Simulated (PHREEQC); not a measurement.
PHREEQC input (ion-association model, phreeqc.dat):

```
SOLUTION 1
  temp 20
  units mmol/kgw
  pH 7 charge
  F 24.1
  Na 7.1
END
```

Output (species under 1e-10 mol/kgw left out):

```
Initial solution 1.

-----------------------------Solution composition------------------------------

	Elements           Molality       Moles

	F                 2.410e-02   2.410e-02
	Na                7.100e-03   7.100e-03

----------------------------Description of solution----------------------------

                                       pH  =   2.834      Charge balance
                                       pe  =   4.000
    Specific Conductance (µS/cm,  20°C)  = 1132
                        Density (g/cm³)  =   0.99867
                               Volume (L)  =   1.00197
                        Activity of water  =   0.999
                 Ionic strength (mol/kgw)  =   8.669e-03
                       Mass of water (kg)  =   1.000e+00
                 Total alkalinity (eq/kg)  =  -1.700e-02
                       Temperature (°C)  =  20.00
                  Electrical balance (eq)  =   1.027e-12
 Percent error, 100*(Cat-|An|)/(Cat+|An|)  =   0.00
                               Iterations  =   7
                                  Total H  = 1.110294e+02
                                  Total O  = 5.550622e+01

----------------------------Distribution of species----------------------------

                                               Log       Log       Log    mole V
   Species          Molality    Activity  Molality  Activity     Gamma  cm³/mol

   H+              1.596e-03   1.466e-03    -2.797    -2.834    -0.037      0.00
   H2O             5.551e+01   9.995e-01     1.744    -0.000     0.000     18.05
F             2.410e-02
   HF              1.495e-02   1.498e-02    -1.825    -1.824     0.001     12.26
   F-              8.216e-03   7.450e-03    -2.085    -2.128    -0.043     -1.33
   HF2-            4.521e-04   4.107e-04    -3.345    -3.387    -0.042     21.86
   NaF             2.752e-05   2.758e-05    -4.560    -4.559     0.001      7.06
Na            7.100e-03
   Na+             7.072e-03   6.433e-03    -2.150    -2.192    -0.041     -1.67
   NaF             2.752e-05   2.758e-05    -4.560    -4.559     0.001      7.06

------------------------------Saturation indices-------------------------------

  Phase               SI** log IAP   log K(293 K,   1 atm)

  H2(g)           -13.71    -16.80   -3.09  H2
  H2O(g)           -1.63     -0.00    1.63  H2O
  O2(g)           -57.58    -60.43   -2.85  O2

**For a gas, SI = log10(fugacity). Fugacity = pressure * phi / 1 atm.
  For ideal gases, phi = 1.
```

Precipitation was switched off in this run. Complexes and solids missing from the database can't appear. Rows of some solids may be left out of the saturation table. The pe isn't typed and stays at its default of 4, so the indices of metals, sulfur and redox gases mean little. The printed conductance leaves out ions that have no diffusion coefficient in the database.
